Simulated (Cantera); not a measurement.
A freely propagating, adiabatic, planar premixed flame of 6.23 % C2H6, 19.7 % O2, 74.1 % N2, equivalence ratio 1.1, unburnt at 300 K and 2.00 bar; mixture-averaged transport, grid criteria slope 0.08 and curve 0.16, no radiation.

Model: GRI-Mech 3.0 (53 species, 325 reactions), integrated in Cantera. Burning velocities carry a grid error of a few per cent, more on coarse grids.

x: mole fraction of selected species; z is measured from the peak of heat release.

| z (mm) | T (K) | u (m/s) | x C2H6 | x O2 | x N2O | x NO | x CO2 | x C2H |
|---|---|---|---|---|---|---|---|---|
| -0.626 | 300 | 0.374 | 0.0622 | 0.197 | <1e-8 | <1e-8 | 1.06e-7 | <1e-8 |
| -0.417 | 302 | 0.376 | 0.0621 | 0.196 | <1e-8 | <1e-8 | 3.52e-6 | <1e-8 |
| -0.313 | 309 | 0.387 | 0.0619 | 0.195 | <1e-8 | <1e-8 | 2.64e-5 | <1e-8 |
| -0.209 | 382 | 0.482 | 0.0604 | 0.189 | <1e-8 | 8.02e-8 | 0.000453 | <1e-8 |
| -0.104 | 870 | 1.13 | 0.0428 | 0.145 | 1.53e-8 | 3.06e-6 | 0.00685 | <1e-8 |
| -0.0521 | 1333 | 1.77 | 0.0188 | 0.0985 | 3.80e-8 | 9.49e-6 | 0.0170 | 1.44e-8 |
| 0 | 1752 | 2.36 | 0.00115 | 0.0495 | 7.44e-8 | 1.85e-5 | 0.0331 | 1.35e-6 |
| 0.0521 | 1926 | 2.60 | 2.38e-6 | 0.0226 | 1.12e-7 | 3.05e-5 | 0.0505 | 1.22e-6 |
| 0.104 | 1981 | 2.66 | <1e-8 | 0.0134 | 1.28e-7 | 3.88e-5 | 0.0627 | 7.78e-8 |
| 0.209 | 2039 | 2.72 | <1e-8 | 0.00863 | 1.23e-7 | 4.58e-5 | 0.0732 | <1e-8 |
| 0.417 | 2104 | 2.79 | <1e-8 | (withheld) | (withheld) | (withheld) | 0.0781 | <1e-8 |
| 0.834 | 2167 | 2.87 | <1e-8 | 0.00374 | 9.60e-8 | 6.08e-5 | 0.0809 | <1e-8 |
| 1.67 | 2213 | 2.92 | <1e-8 | (withheld) | (withheld) | (withheld) | 0.0832 | <1e-8 |

Q: Complete the blanks.

A: 
- 0.417, x O2: 0.00597
- 0.417, x N2O: 1.11e-7
- 0.417, x NO: 5.25e-5
- 1.67, x O2: 0.00202
- 1.67, x N2O: 7.67e-8
- 1.67, x NO: 7.03e-5
